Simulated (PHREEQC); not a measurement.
PHREEQC input (ion-association model, wateq4f.dat):

```
SOLUTION 1
  temp 25
  units mg/kgw
  pH 3.87
  pe 9
  Na 260
  K 9.75
  Ca 425
  Mg 79.3
  Cl 73.3
  S(6) 1840 as SO4
  Al 0.228
  Cu(2) 2.8
  Fe(3) 1.81
END
```

Output (species under 1e-10 mol/kgw left out):

```
Initial solution 1.

-----------------------------Solution composition------------------------------

	Elements           Molality       Moles

	Al                8.450e-06   8.450e-06
	Ca                1.060e-02   1.060e-02
	Cl                2.068e-03   2.068e-03
	Cu(2)             4.406e-05   4.406e-05
	Fe(3)             3.241e-05   3.241e-05
	K                 2.493e-04   2.493e-04
	Mg                3.262e-03   3.262e-03
	Na                1.131e-02   1.131e-02
	S(6)              1.915e-02   1.915e-02

----------------------------Description of solution----------------------------

                                       pH  =   3.870
                                       pe  =   9.000
                        Activity of water  =   0.999
                 Ionic strength (mol/kgw)  =   5.136e-02
                       Mass of water (kg)  =   1.000e+00
                 Total alkalinity (eq/kg)  =  -2.890e-04
                       Temperature (°C)  =  25.00
                  Electrical balance (eq)  =  -6.506e-04
 Percent error, 100*(Cat-|An|)/(Cat+|An|)  =  -1.12
                               Iterations  =   8
                                  Total H  = 1.110127e+02
                                  Total O  = 5.558287e+01

----------------------------Distribution of species----------------------------

                                               Log       Log       Log    mole V
   Species          Molality    Activity  Molality  Activity     Gamma  cm³/mol

   H+              1.582e-04   1.349e-04    -3.801    -3.870    -0.069      0.00
   H2O             5.551e+01   9.993e-01     1.744    -0.000     0.000     18.07
Al            8.450e-06
   AlSO4+          6.131e-06   5.023e-06    -5.212    -5.299    -0.087     (0)
   Al(SO4)2-       1.198e-06   9.813e-07    -5.922    -6.008    -0.087     (0)
   Al+3            1.079e-06   2.571e-07    -5.967    -6.590    -0.623     (0)
   AlOH+2          4.043e-08   1.892e-08    -7.393    -7.723    -0.330     (0)
   Al(OH)2+        1.328e-09   1.099e-09    -8.877    -8.959    -0.082     (0)
   AlHSO4+2        1.331e-10   6.008e-11    -9.876   -10.221    -0.345     (0)
Ca            1.060e-02
   Ca+2            6.744e-03   3.166e-03    -2.171    -2.500    -0.328     (0)
   CaSO4           3.856e-03   3.902e-03    -2.414    -2.409     0.005     (0)
   CaHSO4+         3.762e-06   3.084e-06    -5.425    -5.511    -0.086     (0)
Cl            2.068e-03
   Cl-             2.067e-03   1.677e-03    -2.685    -2.775    -0.091     (0)
   CuCl+           7.311e-08   5.956e-08    -7.136    -7.225    -0.089     (0)
   FeCl+2          1.037e-08   4.773e-09    -7.984    -8.321    -0.337     (0)
Cu(2)         4.406e-05
   Cu+2            2.754e-05   1.319e-05    -4.560    -4.880    -0.320     (0)
   CuSO4           1.645e-05   1.664e-05    -4.784    -4.779     0.005     (0)
   CuCl+           7.311e-08   5.956e-08    -7.136    -7.225    -0.089     (0)
   CuOH+           1.200e-09   9.775e-10    -8.921    -9.010    -0.089     (0)
Fe(3)         3.241e-05
   Fe(OH)2+        1.337e-05   1.106e-05    -4.874    -4.956    -0.082     (0)
   FeOH+2          9.792e-06   4.507e-06    -5.009    -5.346    -0.337     (0)
   FeSO4+          7.749e-06   6.383e-06    -5.111    -5.195    -0.084     (0)
   Fe(SO4)2-       1.052e-06   8.627e-07    -5.978    -6.064    -0.086     (0)
   Fe+3            3.955e-07   9.424e-08    -6.403    -7.026    -0.623     (0)
   Fe2(OH)2+4      1.318e-08   5.468e-10    -7.880    -9.262    -1.382     (0)
   Fe(OH)3         1.043e-08   1.055e-08    -7.982    -7.977     0.005     (0)
   FeCl+2          1.037e-08   4.773e-09    -7.984    -8.321    -0.337     (0)
   FeHSO4+2        5.109e-09   2.306e-09    -8.292    -8.637    -0.345     (0)
   Fe3(OH)4+5      1.823e-10   1.263e-12    -9.739   -11.899    -2.159     (0)
K             2.493e-04
   K+              2.392e-04   1.940e-04    -3.621    -3.712    -0.091     (0)
   KSO4-           1.018e-05   8.420e-06    -4.992    -5.075    -0.082     (0)
Mg            3.262e-03
   Mg+2            1.932e-03   9.294e-04    -2.714    -3.032    -0.318     (0)
   MgSO4           1.330e-03   1.346e-03    -2.876    -2.871     0.005     (0)
Na            1.131e-02
   Na+             1.097e-02   9.017e-03    -1.960    -2.045    -0.085     (0)
   NaSO4-          3.375e-04   2.792e-04    -3.472    -3.554    -0.082     (0)
S(6)          1.915e-02
   SO4-2           1.348e-02   6.177e-03    -1.870    -2.209    -0.339     (0)
   CaSO4           3.856e-03   3.902e-03    -2.414    -2.409     0.005     (0)
   MgSO4           1.330e-03   1.346e-03    -2.876    -2.871     0.005     (0)
   NaSO4-          3.375e-04   2.792e-04    -3.472    -3.554    -0.082     (0)
   HSO4-           9.889e-05   8.102e-05    -4.005    -4.091    -0.087     (0)
   CuSO4           1.645e-05   1.664e-05    -4.784    -4.779     0.005     (0)
   KSO4-           1.018e-05   8.420e-06    -4.992    -5.075    -0.082     (0)
   FeSO4+          7.749e-06   6.383e-06    -5.111    -5.195    -0.084     (0)
   AlSO4+          6.131e-06   5.023e-06    -5.212    -5.299    -0.087     (0)
   CaHSO4+         3.762e-06   3.084e-06    -5.425    -5.511    -0.086     (0)
   Al(SO4)2-       1.198e-06   9.813e-07    -5.922    -6.008    -0.087     (0)
   Fe(SO4)2-       1.052e-06   8.627e-07    -5.978    -6.064    -0.086     (0)
   FeHSO4+2        5.109e-09   2.306e-09    -8.292    -8.637    -0.345     (0)
   AlHSO4+2        1.331e-10   6.008e-11    -9.876   -10.221    -0.345     (0)

------------------------------Saturation indices-------------------------------

  Phase               SI** log IAP   log K(298 K,   1 atm)

  Al(OH)3(a)       -5.78      5.02   10.80  Al(OH)3
  AlumK            -9.55    -14.72   -5.17  KAl(SO4)2:12H2O
  Alunite          -3.28     -4.68   -1.40  KAl3(SO4)2(OH)6
  Antlerite        -9.66     -1.37    8.29  Cu3(OH)4SO4
  Atacamite        -8.27     -0.93    7.34  Cu2(OH)3Cl
  Basaluminite    -12.57     10.13   22.70  Al4(OH)10SO4
  Boehmite         -3.56      5.02    8.58  AlOOH
  Brochantite     -13.85      1.49   15.34  Cu4(OH)6SO4
  Brucite         -12.13      4.71   16.84  Mg(OH)2
  Chalcanthite     -4.45     -7.09   -2.64  CuSO4:5H2O
  Cu(OH)2          -5.78      2.86    8.64  Cu(OH)2
  CuOCuSO4        -15.76     -4.23   11.53  CuO:CuSO4
  CuSO4           -10.10     -7.09    3.01  CuSO4
  Diaspore         -1.86      5.02    6.88  AlOOH
  Epsomite         -3.10     -5.24   -2.14  MgSO4:7H2O
  Fe(OH)2.7Cl.3     5.63      2.59   -3.04  Fe(OH)2.7Cl0.3
  Fe(OH)3(a)       -0.31      4.58    4.89  Fe(OH)3
  Gibbsite         -3.09      5.02    8.11  Al(OH)3
  Goethite          5.58      4.58   -1.00  FeOOH
  Gypsum           -0.13     -4.71   -4.58  CaSO4:2H2O
  H2(g)           -25.74    -28.89   -3.15  H2
  H2O(g)           -1.51     -0.00    1.51  H2O
  Halite           -6.40     -4.82    1.58  NaCl
  Hematite         13.18      9.17   -4.01  Fe2O3
  Jarosite(ss)      3.86     -5.97   -9.83  (K0.77Na0.03H0.2)Fe3(SO4)2(OH)6
  Jarosite-K        3.22     -5.99   -9.21  KFe3(SO4)2(OH)6
  Jarosite-Na       0.96     -4.32   -5.28  NaFe3(SO4)2(OH)6
  JarositeH        -0.76     -6.15   -5.39  (H3O)Fe3(SO4)2(OH)6
  Jurbanite        -1.70     -4.93   -3.23  AlOHSO4
  Langite         -15.30      1.49   16.79  Cu4(OH)6SO4:H2O
  Maghemite         2.78      9.17    6.39  Fe2O3
  Melanothallite  -14.16    -10.43    3.73  CuCl2
  Mirabilite       -5.19     -6.30   -1.11  Na2SO4:10H2O
  O2(g)           -31.71    -34.60   -2.89  O2
  Portlandite     -17.56      5.24   22.80  Ca(OH)2
  Tenorite         -4.76      2.86    7.62  CuO
  Thenardite       -6.12     -6.30   -0.18  Na2SO4

**For a gas, SI = log10(fugacity). Fugacity = pressure * phi / 1 atm.
  For ideal gases, phi = 1.
```

This is a speciation only: nothing precipitates in the calculation. Saturation is exceeded, for instance for Jarosite-K, Jarosite-Na; the values hold only as long as no solid forms. Species that the database lacks are ignored. Rows of some solids may be left out of the saturation table.
